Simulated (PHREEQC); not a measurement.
PHREEQC input (ion-association model, wateq4f.dat):

```
SOLUTION_SPECIES
  PO4-3 + 3H+ = H3PO4  # constants of phreeqc.dat
    -log_k 21.721
    -delta_h -10.1 kJ
SOLUTION 1
  temp 20
  units mol/kgw
  pH 7 charge
  P 0.017
END
```

Output (species under 1e-12 mol/kgw left out):

```
Initial solution 1.

-----------------------------Solution composition------------------------------

	Elements           Molality       Moles

	P                 1.700e-02   1.700e-02

----------------------------Description of solution----------------------------

                                       pH  =   2.105      Charge balance
                                       pe  =   4.000
                        Activity of water  =   1.000
                 Ionic strength (mol/kgw)  =   8.544e-03
                       Mass of water (kg)  =   1.000e+00
                 Total alkalinity (eq/kg)  =  -1.700e-02
                       Temperature (°C)  =  20.00
                  Electrical balance (eq)  =   5.957e-16
 Percent error, 100*(Cat-|An|)/(Cat+|An|)  =   0.00
                               Iterations  =   9
                                  Total H  = 1.110634e+02
                                  Total O  = 5.557422e+01

----------------------------Distribution of species----------------------------

                                               Log       Log       Log    mole V
   Species          Molality    Activity  Molality  Activity     Gamma  cm³/mol

   H+              8.544e-03   7.851e-03    -2.068    -2.105    -0.037      0.00
   H2O             5.551e+01   9.996e-01     1.744    -0.000     0.000     18.05
P             1.700e-02
   H2PO4-          8.544e-03   7.789e-03    -2.068    -2.109    -0.040     (0)
   H3PO4           8.456e-03   8.473e-03    -2.073    -2.072     0.001     (0)
   HPO4-2          8.701e-08   5.986e-08    -7.060    -7.223    -0.162     (0)

------------------------------Saturation indices-------------------------------

  Phase               SI** log IAP   log K(293 K,   1 atm)

  H2(g)           -12.21    -15.34   -3.13  H2
  H2O(g)           -1.64     -0.00    1.64  H2O
  O2(g)           -60.49    -63.35   -2.85  O2

**For a gas, SI = log10(fugacity). Fugacity = pressure * phi / 1 atm.
  For ideal gases, phi = 1.
```

No solid was allowed to form. H3PO4, which wateq4f.dat lacks, is added to it with the constant of phreeqc.dat. Rows of some solids may be left out of the saturation table. The pe isn't typed and stays at its default of 4, so the indices of metals, sulfur and redox gases mean little.
